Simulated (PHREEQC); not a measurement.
PHREEQC input (ion-association model, wateq4f.dat):

```
SOLUTION 1
  temp 58
  units mol/kgw
  pH 7 charge
  S(6) 0.089
  Cu(2) 0.065
  Cl 0.00201
  Fe(3) 0.00067
END
```

Output (species under 1e-10 mol/kgw left out):

```
Initial solution 1.

-----------------------------Solution composition------------------------------

	Elements           Molality       Moles

	Cl                2.010e-03   2.010e-03
	Cu(2)             6.500e-02   6.500e-02
	Fe(3)             6.700e-04   6.700e-04
	S(6)              8.900e-02   8.900e-02

----------------------------Description of solution----------------------------

                                       pH  =   1.904      Charge balance
                                       pe  =   4.000
                        Activity of water  =   0.998
                 Ionic strength (mol/kgw)  =   1.610e-01
                       Mass of water (kg)  =   1.000e+00
                 Total alkalinity (eq/kg)  =  -4.934e-02
                       Temperature (°C)  =  58.00
                  Electrical balance (eq)  =  -6.939e-18
 Percent error, 100*(Cat-|An|)/(Cat+|An|)  =  -0.00
                               Iterations  =  15
                                  Total H  = 1.110605e+02
                                  Total O  = 5.586224e+01

----------------------------Distribution of species----------------------------

                                               Log       Log       Log    mole V
   Species          Molality    Activity  Molality  Activity     Gamma  cm³/mol

   H+              1.566e-02   1.248e-02    -1.805    -1.904    -0.099      0.00
   H2O             5.551e+01   9.975e-01     1.744    -0.001     0.000     18.31
Cl            2.010e-03
   Cl-             1.757e-03   1.255e-03    -2.755    -2.901    -0.146     (0)
   CuCl+           2.522e-04   1.819e-04    -3.598    -3.740    -0.142     (0)
   FeCl+2          6.295e-07   1.891e-07    -6.201    -6.723    -0.522     (0)
   CuCl2           1.629e-07   1.691e-07    -6.788    -6.772     0.016     (0)
   FeCl2+          5.569e-10   4.134e-10    -9.254    -9.384    -0.129     (0)
Cu(2)         6.500e-02
   Cu+2            3.826e-02   1.257e-02    -1.417    -1.901    -0.483     (0)
   CuSO4           2.648e-02   2.748e-02    -1.577    -1.561     0.016     (0)
   CuCl+           2.522e-04   1.819e-04    -3.598    -3.740    -0.142     (0)
   CuCl2           1.629e-07   1.691e-07    -6.788    -6.772     0.016     (0)
   CuOH+           1.394e-08   1.005e-08    -7.856    -7.998    -0.142     (0)
   Cu2(OH)2+2      2.780e-09   8.443e-10    -8.556    -9.073    -0.518     (0)
Fe(3)         6.700e-04
   FeSO4+          4.850e-04   3.591e-04    -3.314    -3.445    -0.131     (0)
   Fe(SO4)2-       1.037e-04   7.695e-05    -3.984    -4.114    -0.129     (0)
   FeHSO4+2        4.569e-05   1.388e-05    -4.340    -4.858    -0.518     (0)
   FeOH+2          1.922e-05   5.774e-06    -4.716    -5.239    -0.522     (0)
   Fe+3            1.508e-05   1.945e-06    -4.821    -5.711    -0.890     (0)
   Fe(OH)2+        6.313e-07   4.717e-07    -6.200    -6.326    -0.127     (0)
   FeCl+2          6.295e-07   1.891e-07    -6.201    -6.723    -0.522     (0)
   Fe2(OH)2+4      3.090e-08   2.628e-10    -7.510    -9.580    -2.070     (0)
   FeCl2+          5.569e-10   4.134e-10    -9.254    -9.384    -0.129     (0)
S(6)          8.900e-02
   HSO4-           3.231e-02   2.362e-02    -1.491    -1.627    -0.136     (0)
   SO4-2           2.947e-02   8.722e-03    -1.531    -2.059    -0.529     (0)
   CuSO4           2.648e-02   2.748e-02    -1.577    -1.561     0.016     (0)
   FeSO4+          4.850e-04   3.591e-04    -3.314    -3.445    -0.131     (0)
   Fe(SO4)2-       1.037e-04   7.695e-05    -3.984    -4.114    -0.129     (0)
   FeHSO4+2        4.569e-05   1.388e-05    -4.340    -4.858    -0.518     (0)

------------------------------Saturation indices-------------------------------

  Phase               SI** log IAP   log K(331 K,   1 atm)

  Antlerite        -8.44     -0.15    8.29  Cu3(OH)4SO4
  Atacamite        -6.97     -0.99    5.97  Cu2(OH)3Cl
  Brochantite     -13.59      1.75   15.34  Cu4(OH)6SO4
  Chalcanthite     -1.43     -3.97   -2.53  CuSO4:5H2O
  Cu(OH)2          -5.62      1.91    7.53  Cu(OH)2
  CuOCuSO4        -10.99     -2.05    8.93  CuO:CuSO4
  CuSO4            -5.65     -3.96    1.68  CuSO4
  Fe(OH)2.7Cl.3     1.60     -1.44   -3.04  Fe(OH)2.7Cl0.3
  Fe(OH)3(a)       -4.89     -0.00    4.89  Fe(OH)3
  Goethite          2.06     -0.00   -2.06  FeOOH
  H2(g)           -11.81    -15.09   -3.28  H2
  H2O(g)           -0.74     -0.00    0.74  H2O
  Hematite          6.26     -0.00   -6.26  Fe2O3
  JarositeH        -2.32    -11.74   -9.42  (H3O)Fe3(SO4)2(OH)6
  Langite         -12.14      1.75   13.90  Cu4(OH)6SO4:H2O
  Maghemite        -6.39     -0.00    6.39  Fe2O3
  Melanothallite  -10.53     -7.70    2.83  CuCl2
  O2(g)           -49.56    -52.62   -3.06  O2
  Tenorite         -4.60      1.91    6.51  CuO

**For a gas, SI = log10(fugacity). Fugacity = pressure * phi / 1 atm.
  For ideal gases, phi = 1.
```

This is a speciation only: nothing precipitates in the calculation. Saturation is exceeded, for instance for Hematite (slow to form), Goethite (slow to form); the values hold only as long as no solid forms. Away from 25 °C the constants follow the database's enthalpies or fits; those with neither stay at their 25 °C values. Rows of some solids may be left out of the saturation table. The pe isn't typed and stays at its default of 4, so the indices of metals, sulfur and redox gases mean little. Solids whose constants lack an enthalpy keep their 25 °C log K in the table.
